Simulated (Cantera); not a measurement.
# Titanium nitride, carbide and oxide coatings: Ti(NMe₂)₄ + NH₃ + O₂

Input: 1 mol Ti(NMe₂)₄, 0.5 mol NH₃, 0.5 mol O₂, held at 24.8 Torr.

Equilibrium computed with Cantera from the NASA thermochemical tables; the gas is ideal and each condensed phase is pure. Candidate condensed phases: C, C₆H₆, C₇H₈, C₈H₁₈, H₂O, Ti, TiC, TiN, TiO, TiO₂, Ti₂O₃, Ti₃O₅, Ti₄O₇; 139 gas species. The feed counts by its element totals alone. Mutual solubility and eutectic melting of coexisting phases are not modelled. TiN, TiC: taken at fixed stoichiometry. Condensed phases not in the tables: Magnéli phases beyond Ti₄O₇, solid solutions among these carbides, nitrides and lower oxides. Rates play no part.

At 825 °C the condensed part is C(graphite) + TiN(s) + Ti₄O₇(s). From 925 °C to 1125 °C the condensed part is C(graphite) + TiN(s). From 1225 °C to 1725 °C the condensed part is C(graphite) + TiC(s).

```json
[
 {"T (°C)": "825", "log p H₂": "-1.56", "log p N₂": "-2.39", "log p CO": "-2.88", "log p H": "-8.39", "log p HCN": "-6.64", "log p CH₄": "-4.56", "n C(graphite)": "7.37", "n TiN(s)": "0.780", "n Ti₄O₇(s)": "0.0551", "n TiC(s)": "0"},
 {"T (°C)": "925", "log p H₂": "-1.57", "log p N₂": "-2.43", "log p CO": "-2.67", "log p H": "-7.50", "log p HCN": "-6.13", "log p CH₄": "-4.93", "n C(graphite)": "6.99", "n TiN(s)": "1.00", "n Ti₄O₇(s)": "0", "n TiC(s)": "0"},
 {"T (°C)": "1025", "log p H₂": "-1.57", "log p N₂": "-2.43", "log p CO": "-2.67", "log p H": "-6.75", "log p HCN": "-5.69", "log p CH₄": "-5.23", "n C(graphite)": "7.00", "n TiN(s)": "1.00", "n Ti₄O₇(s)": "0", "n TiC(s)": "0"},
 {"T (°C)": "1125", "log p H₂": "-1.57", "log p N₂": "-2.43", "log p CO": "-2.67", "log p H": "-6.11", "log p HCN": "-5.31", "log p CH₄": "-5.49", "n C(graphite)": "7.00", "n TiN(s)": "1.00", "n Ti₄O₇(s)": "0", "n TiC(s)": "0"},
 {"T (°C)": "1225", "log p H₂": "-1.58", "log p N₂": "-2.33", "log p CO": "-2.69", "log p H": "-5.56", "log p HCN": "-4.94", "log p CH₄": "-5.75", "n C(graphite)": "5.99", "n TiN(s)": "0", "n Ti₄O₇(s)": "0", "n TiC(s)": "1.00"},
 {"T (°C)": "1325", "log p H₂": "-1.58", "log p N₂": "-2.33", "log p CO": "-2.69", "log p H": "-5.06", "log p HCN": "-4.65", "log p CH₄": "-5.94", "n C(graphite)": "5.99", "n TiN(s)": "0", "n Ti₄O₇(s)": "0", "n TiC(s)": "1.00"},
 {"T (°C)": "1425", "log p H₂": "-1.58", "log p N₂": "-2.34", "log p CO": "-2.69", "log p H": "-4.63", "log p HCN": "-4.40", "log p CH₄": "-6.12", "n C(graphite)": "5.98", "n TiN(s)": "0", "n Ti₄O₇(s)": "0", "n TiC(s)": "1.00"},
 {"T (°C)": "1525", "log p H₂": "-1.58", "log p N₂": "-2.34", "log p CO": "-2.69", "log p H": "-4.24", "log p HCN": "-4.18", "log p CH₄": "-6.27", "n C(graphite)": "5.96", "n TiN(s)": "0", "n Ti₄O₇(s)": "0", "n TiC(s)": "1.00"},
 {"T (°C)": "1625", "log p H₂": "-1.58", "log p N₂": "-2.34", "log p CO": "-2.69", "log p H": "-3.90", "log p HCN": "-3.98", "log p CH₄": "-6.41", "n C(graphite)": "5.94", "n TiN(s)": "0", "n Ti₄O₇(s)": "0", "n TiC(s)": "1.00"},
 {"T (°C)": "1725", "log p H₂": "-1.59", "log p N₂": "-2.34", "log p CO": "-2.69", "log p H": "-3.59", "log p HCN": "-3.80", "log p CH₄": "-6.54", "n C(graphite)": "5.90", "n TiN(s)": "0", "n Ti₄O₇(s)": "0", "n TiC(s)": "1.00"}
]
```
log p: log10 of the partial pressure in bar; n: condensed amount in mol.
